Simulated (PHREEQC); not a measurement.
PHREEQC input (ion-association model, wateq4f.dat):

```
SOLUTION 1
  temp 25
  units mol/kgw
  pH 7 charge
  Cl 0.007878
  Cu(2) 0.0037
  Fe(3) 0.00014
END
```

Output:

```
Initial solution 1.

-----------------------------Solution composition------------------------------

	Elements           Molality       Moles

	Cl                7.878e-03   7.878e-03
	Cu(2)             3.700e-03   3.700e-03
	Fe(3)             1.400e-04   1.400e-04

----------------------------Description of solution----------------------------

                                       pH  =   3.624      Charge balance
                                       pe  =   4.000
                        Activity of water  =   1.000
                 Ionic strength (mol/kgw)  =   1.156e-02
                       Mass of water (kg)  =   1.000e+00
                 Total alkalinity (eq/kg)  =  -3.380e-04
                       Temperature (°C)  =  25.00
                  Electrical balance (eq)  =   6.229e-14
 Percent error, 100*(Cat-|An|)/(Cat+|An|)  =   0.00
                               Iterations  =   9
                                  Total H  = 1.110129e+02
                                  Total O  = 5.550642e+01

----------------------------Distribution of species----------------------------

                                               Log       Log       Log    mole V
   Species          Molality    Activity  Molality  Activity     Gamma  cm³/mol

   H+              2.616e-04   2.377e-04    -3.582    -3.624    -0.042      0.00
   OH-             4.711e-11   4.210e-11   -10.327   -10.376    -0.049     (0)
   H2O             5.551e+01   9.998e-01     1.744    -0.000     0.000     18.07
Cl            7.878e-03
   Cl-             7.827e-03   6.998e-03    -2.106    -2.155    -0.049     (0)
   CuCl+           5.061e-05   4.531e-05    -4.296    -4.344    -0.048     (0)
   FeCl+2          5.231e-07   3.406e-07    -6.281    -6.468    -0.186     (0)
   CuCl2           1.698e-07   1.703e-07    -6.770    -6.769     0.001     (0)
   FeCl2+          1.188e-08   1.064e-08    -7.925    -7.973    -0.048     (0)
   FeCl3           7.429e-12   7.449e-12   -11.129   -11.128     0.001     (0)
   CuCl3-          4.722e-12   4.227e-12   -11.326   -11.374    -0.048     (0)
   CuCl4-2         2.277e-16   1.482e-16   -15.643   -15.829    -0.186     (0)
Cu(2)         3.700e-03
   Cu+2            3.649e-03   2.406e-03    -2.438    -2.619    -0.181     (0)
   CuCl+           5.061e-05   4.531e-05    -4.296    -4.344    -0.048     (0)
   CuCl2           1.698e-07   1.703e-07    -6.770    -6.769     0.001     (0)
   CuOH+           1.130e-07   1.012e-07    -6.947    -6.995    -0.048     (0)
   Cu2(OH)2+2      6.952e-09   4.479e-09    -8.158    -8.349    -0.191     (0)
   Cu(OH)2         8.867e-10   8.890e-10    -9.052    -9.051     0.001     (0)
   CuCl3-          4.722e-12   4.227e-12   -11.326   -11.374    -0.048     (0)
   CuCl4-2         2.277e-16   1.482e-16   -15.643   -15.829    -0.186     (0)
   Cu(OH)3-        2.515e-19   2.253e-19   -18.599   -18.647    -0.048     (0)
   Cu(OH)4-2       2.935e-28   1.891e-28   -27.532   -27.723    -0.191     (0)
Fe(3)         1.400e-04
   Fe(OH)2+        6.776e-05   6.095e-05    -4.169    -4.215    -0.046     (0)
   FeOH+2          6.722e-05   4.376e-05    -4.172    -4.359    -0.186     (0)
   Fe+3            3.817e-06   1.612e-06    -5.418    -5.793    -0.374     (0)
   FeCl+2          5.231e-07   3.406e-07    -6.281    -6.468    -0.186     (0)
   Fe2(OH)2+4      2.992e-07   5.155e-08    -6.524    -7.288    -0.764     (0)
   Fe(OH)3         3.293e-08   3.302e-08    -7.482    -7.481     0.001     (0)
   FeCl2+          1.188e-08   1.064e-08    -7.925    -7.973    -0.048     (0)
   Fe3(OH)4+5      1.025e-08   6.564e-10    -7.989    -9.183    -1.193     (0)
   FeCl3           7.429e-12   7.449e-12   -11.129   -11.128     0.001     (0)
   Fe(OH)4-        1.408e-13   1.267e-13   -12.851   -12.897    -0.046     (0)
H(0)          7.980e-19
   H2              3.990e-19   4.001e-19   -18.399   -18.398     0.001     (0)
O(0)          0.000e+00
   O2              0.000e+00   0.000e+00   -55.586   -55.584     0.001     (0)

------------------------------Saturation indices-------------------------------

  Phase               SI** log IAP   log K(298 K,   1 atm)

  Atacamite        -3.86      3.48    7.34  Cu2(OH)3Cl
  Cu(OH)2          -4.01      4.63    8.64  Cu(OH)2
  Fe(OH)2.7Cl.3     6.39      3.35   -3.04  Fe(OH)2.7Cl0.3
  Fe(OH)3(a)        0.19      5.08    4.89  Fe(OH)3
  Goethite          6.08      5.08   -1.00  FeOOH
  H2(g)           -15.25    -18.40   -3.15  H2
  H2O(g)           -1.51     -0.00    1.51  H2O
  Hematite         14.17     10.16   -4.01  Fe2O3
  Maghemite         3.77     10.16    6.39  Fe2O3
  Melanothallite  -10.66     -6.93    3.73  CuCl2
  O2(g)           -52.69    -55.58   -2.89  O2
  Tenorite         -2.99      4.63    7.62  CuO

**For a gas, SI = log10(fugacity). Fugacity = pressure * phi / 1 atm.
  For ideal gases, phi = 1.
```

Precipitation was switched off in this run. Examples of supersaturated solids here: Fe(OH)3(a), Hematite (slow to form). Others may be too. Rows of some solids may be left out of the saturation table. The pe isn't typed and stays at its default of 4, so the indices of metals, sulfur and redox gases mean little.
